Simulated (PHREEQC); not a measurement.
Part of a PHREEQC output (ion-association model, wateq4f.dat) (species under 1e-09 mol/kgw left out):

```
Initial solution 1.

-----------------------------Solution composition------------------------------

	Elements           Molality       Moles

	B                 6.600e-03   6.600e-03
	Cl                3.400e-03   3.400e-03
	Cu(2)             3.300e-03   3.300e-03
	F                 2.640e-02   2.640e-02
	K                 3.400e-03   3.400e-03
	S(6)              9.300e-04   9.300e-04

----------------------------Description of solution----------------------------

                                       pH  =   2.797      Charge balance
                                       pe  =   4.000
                        Activity of water  =   1.000
                 Ionic strength (mol/kgw)  =   1.492e-02
                       Mass of water (kg)  =   1.000e+00
                 Total alkalinity (eq/kg)  =  -2.166e-02
                       Temperature (°C)  =  55.00
                  Electrical balance (eq)  =  -5.105e-11
 Percent error, 100*(Cat-|An|)/(Cat+|An|)  =  -0.00
                               Iterations  =  11
                                  Total H  = 1.110264e+02
                                  Total O  = 5.551598e+01

----------------------------Distribution of species----------------------------

                                               Log       Log       Log    mole V
   Species          Molality    Activity  Molality  Activity     Gamma  cm³/mol

   H+              1.785e-03   1.597e-03    -2.748    -2.797    -0.048      0.00
   H2O             5.551e+01   9.995e-01     1.744    -0.000     0.000     18.28
B             6.600e-03
   BF4-            4.162e-03   3.626e-03    -2.381    -2.441    -0.060     (0)
   H3BO3           1.641e-03   1.646e-03    -2.785    -2.784     0.001     (0)
   BF3OH-          4.756e-04   4.144e-04    -3.323    -3.383    -0.060     (0)
   BF2(OH)2-       3.208e-04   2.795e-04    -3.494    -3.554    -0.060     (0)
   BF(OH)3-        1.394e-06   1.214e-06    -5.856    -5.916    -0.060     (0)
   H2BO3-          1.119e-09   9.752e-10    -8.951    -9.011    -0.060     (0)
Cl            3.400e-03
   Cl-             3.337e-03   2.923e-03    -2.477    -2.534    -0.058     (0)
   CuCl+           6.273e-05   5.505e-05    -4.203    -4.259    -0.057     (0)
   CuCl2           1.156e-07   1.160e-07    -6.937    -6.935     0.001     (0)
Cu(2)         3.300e-03
   Cu+2            3.001e-03   1.842e-03    -2.523    -2.735    -0.212     (0)
   CuSO4           1.674e-04   1.680e-04    -3.776    -3.775     0.001     (0)
   CuF+            6.826e-05   5.995e-05    -4.166    -4.222    -0.056     (0)
   CuCl+           6.273e-05   5.505e-05    -4.203    -4.259    -0.057     (0)
   CuCl2           1.156e-07   1.160e-07    -6.937    -6.935     0.001     (0)
   CuOH+           1.313e-08   1.153e-08    -7.882    -7.938    -0.057     (0)
   Cu2(OH)2+2      1.463e-09   8.704e-10    -8.835    -9.060    -0.226     (0)
F             2.640e-02
   HF              5.884e-03   5.904e-03    -2.230    -2.229     0.001     (0)
   BF4-            4.162e-03   3.626e-03    -2.381    -2.441    -0.060     (0)
   F-              1.591e-03   1.393e-03    -2.798    -2.856    -0.058     (0)
   BF3OH-          4.756e-04   4.144e-04    -3.323    -3.383    -0.060     (0)
   BF2(OH)2-       3.208e-04   2.795e-04    -3.494    -3.554    -0.060     (0)
   CuF+            6.826e-05   5.995e-05    -4.166    -4.222    -0.056     (0)
   HF2-            4.111e-05   3.599e-05    -4.386    -4.444    -0.058     (0)
   H2F2            2.892e-05   2.902e-05    -4.539    -4.537     0.001     (0)
   BF(OH)3-        1.394e-06   1.214e-06    -5.856    -5.916    -0.060     (0)
K             3.400e-03
   K+              3.386e-03   2.966e-03    -2.470    -2.528    -0.058     (0)
   KSO4-           1.405e-05   1.241e-05    -4.852    -4.906    -0.054     (0)
S(6)          9.300e-04
   SO4-2           6.138e-04   3.700e-04    -3.212    -3.432    -0.220     (0)
   CuSO4           1.674e-04   1.680e-04    -3.776    -3.775     0.001     (0)
   HSO4-           1.348e-04   1.185e-04    -3.870    -3.926    -0.056     (0)
   KSO4-           1.405e-05   1.241e-05    -4.852    -4.906    -0.054     (0)

------------------------------Saturation indices-------------------------------

  Phase               SI** log IAP   log K(328 K,   1 atm)

  Antlerite        -8.74     -0.45    8.29  Cu3(OH)4SO4
  Atacamite        -5.70      0.39    6.09  Cu2(OH)3Cl
  Brochantite     -12.93      2.41   15.34  Cu4(OH)6SO4
  Chalcanthite     -3.62     -6.17   -2.54  CuSO4:5H2O
  Cu(OH)2          -4.76      2.86    7.62  Cu(OH)2
  CuF2             -6.93     -8.45   -1.51  CuF2
  CuF2:2H2O        -3.65     -8.45   -4.79  CuF2:2H2O
  CuOCuSO4        -12.45     -3.31    9.15  CuO:CuSO4
  CuSO4            -7.96     -6.17    1.79  CuSO4
  H2(g)           -13.59    -16.86   -3.27  H2
  H2O(g)           -0.81     -0.00    0.80  H2O
  Langite         -11.73      2.41   14.14  Cu4(OH)6SO4:H2O
  Melanothallite  -10.71     -7.80    2.90  CuCl2
  O2(g)           -46.81    -49.86   -3.05  O2
  Tenorite         -3.74      2.86    6.60  CuO

**For a gas, SI = log10(fugacity). Fugacity = pressure * phi / 1 atm.
  For ideal gases, phi = 1.
```

Question: What share of the Cu does its main species hold, and what mean charge does dissolved Cu carry?

Answer: Cu+2 holds 91 % of the Cu; over all its species the charge per Cu is 1.86.

Precipitation was switched off in this run. At this temperature some constants are extrapolated from 25 °C, and those without enthalpy data are left unchanged. Real BF4- forms and hydrolyses slowly; the run takes it at equilibrium. Rows of some solids may be left out of the saturation table. The pe isn't typed and stays at its default of 4, so the indices of metals, sulfur and redox gases mean little. Solids whose constants lack an enthalpy keep their 25 °C log K in the table.
